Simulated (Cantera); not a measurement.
Cantera with NASA thermochemical tables; ideal gases at 1 bar, condensed phases pure. Values are per mole of reaction as written; species without (g) are pure solids or liquids, kept so even where they would boil at 1 bar.

2 Si₃N₄ + O₃(g) ⇌ 2 N(g) + 3 Si₂N₂O

| T (K) | ΔH° (kJ) | ΔS° (J/K) | ΔG° (kJ) | log10 K |
|---|---|---|---|---|
| 300 | [?] | [?] | [?] | [?] |
| 850 | [?] | [?] | [?] | [?] |
| 925 | -522.6 | 26.5 | -547.1 | 30.90 |
| 1000 | -520.7 | 28.5 | -549.2 | 28.69 |
| 1075 | [?] | [?] | [?] | [?] |
| 1150 | -517.5 | 31.5 | -553.7 | 25.15 |
| 1225 | -516.2 | 32.6 | -556.1 | 23.71 |
| 1300 | -515.2 | 33.4 | -558.6 | 22.44 |
| 1375 | [?] | [?] | [?] | [?] |
| 1450 | -513.6 | 34.5 | -563.7 | 20.31 |
| 1525 | -513.0 | 34.9 | -566.3 | 19.40 |
| 1600 | -512.5 | 35.3 | -569.0 | 18.57 |

Task: Complete the blanks.

Result: 
- 300, ΔH° (kJ): -549.3
- 300, ΔS° (J/K): -20.1
- 300, ΔG° (kJ): -543.3
- 300, log10 K: 94.59
- 850, ΔH° (kJ): -524.8
- 850, ΔS° (J/K): 24.0
- 850, ΔG° (kJ): -545.2
- 850, log10 K: 33.51
- 1075, ΔH° (kJ): -518.9
- 1075, ΔS° (J/K): 30.2
- 1075, ΔG° (kJ): -551.4
- 1075, log10 K: 26.79
- 1375, ΔH° (kJ): -514.3
- 1375, ΔS° (J/K): 34.0
- 1375, ΔG° (kJ): -561.1
- 1375, log10 K: 21.32
